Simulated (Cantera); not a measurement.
A Cantera script and its output.

```python
import numpy as np
import cantera as ct

gas = ct.Solution("gri30.yaml")


def delay(T, t_max=10):
    gas.TPX = T, 100000, {'C2H4': 1, 'O2': 3.7, 'N2': 15.6}
    reactor = ct.IdealGasConstPressureReactor(gas, clone=False)
    net = ct.ReactorNet([reactor])
    net.rtol, net.atol = 1e-8, 1e-16
    while net.time < t_max:
        t_old, T_old = net.time, reactor.T
        net.step()
        if reactor.T > T + 400:  # ignition: a rise of 400 K
            return t_old + (T + 400 - T_old) / (reactor.T - T_old) * (net.time - t_old)
    return np.nan


taus = []
for T in [1100, 1175, 1250, 1325, 1400, 1475, 1550, 1625]:
    taus.append(delay(T))
    print(f"T0 = {T:6g} K   tau = {taus[-1]:.4e} s")
```

Output:

```
T0 =   1100 K   tau = 6.4066e-03 s
T0 =   1175 K   tau = 7.1785e-04 s
T0 =   1250 K   tau = 1.8906e-04 s
T0 =   1325 K   tau = 9.5455e-05 s
T0 =   1400 K   tau = 5.9789e-05 s
T0 =   1475 K   tau = 4.1482e-05 s
T0 =   1550 K   tau = 3.0588e-05 s
T0 =   1625 K   tau = 2.3500e-05 s
```

Model: GRI-Mech 3.0 (53 species, 325 reactions), integrated in Cantera. GRI-Mech 3.0 was tuned for natural gas; its chemistry of ethylene as a main component is partial and can be far from experiment.
